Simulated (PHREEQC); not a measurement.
Part of a PHREEQC output (ion-association model, wateq4f.dat) (species under 1e-09 mol/kgw left out):

```
Initial solution 1.

-----------------------------Solution composition------------------------------

	Elements           Molality       Moles

	B                 2.200e-03   2.200e-03
	Cl                7.300e-03   7.300e-03
	Li                1.600e-03   1.600e-03
	Tma               7.300e-03   7.300e-03

----------------------------Description of solution----------------------------

                                       pH  =   9.054      Charge balance
                                       pe  =   4.000
                        Activity of water  =   1.000
                 Ionic strength (mol/kgw)  =   8.900e-03
                       Mass of water (kg)  =   1.000e+00
                 Total alkalinity (eq/kg)  =   1.600e-03
                       Temperature (°C)  =  75.00
                  Electrical balance (eq)  =  -1.255e-13
 Percent error, 100*(Cat-|An|)/(Cat+|An|)  =  -0.00
                               Iterations  =   7
                                  Total H  = 1.110179e+02
                                  Total O  = 5.551306e+01

----------------------------Distribution of species----------------------------

                                               Log       Log       Log    mole V
   Species          Molality    Activity  Molality  Activity     Gamma  cm³/mol

   OH-             2.467e-04   2.209e-04    -3.608    -3.656    -0.048     (0)
   H2O             5.551e+01   9.997e-01     1.744    -0.000     0.000     18.48
B             2.200e-03
   H2BO3-          1.353e-03   1.208e-03    -2.869    -2.918    -0.049     (0)
   H3BO3           8.467e-04   8.484e-04    -3.072    -3.071     0.001     (0)
Cl            7.300e-03
   Cl-             7.300e-03   6.539e-03    -2.137    -2.184    -0.048     (0)
Li            1.600e-03
   Li+             1.600e-03   1.443e-03    -2.796    -2.841    -0.045     (0)
Tma           7.300e-03
   Tma+            7.300e-03   6.548e-03    -2.137    -2.184    -0.047     (0)

------------------------------Saturation indices-------------------------------

  Phase               SI** log IAP   log K(348 K,   1 atm)

  H2(g)           -26.11    -29.44   -3.34  H2
  H2O(g)           -0.40     -0.00    0.40  H2O
  O2(g)           -16.58    -19.67   -3.10  O2

**For a gas, SI = log10(fugacity). Fugacity = pressure * phi / 1 atm.
  For ideal gases, phi = 1.
```

What share of the B does its main species hold, and what mean charge does dissolved B carry?

H2BO3- holds 62 % of the B; over all its species the charge per B is -0.62.

This is a speciation only: nothing precipitates in the calculation. (CH3)4N+ isn't in the database: it is added as a free cation with an ion size of 4 Å. At this temperature some constants are extrapolated from 25 °C, and those without enthalpy data are left unchanged. Rows of some solids may be left out of the saturation table. The pe isn't typed and stays at its default of 4, so the indices of metals, sulfur and redox gases mean little. Solids whose constants lack an enthalpy keep their 25 °C log K in the table.
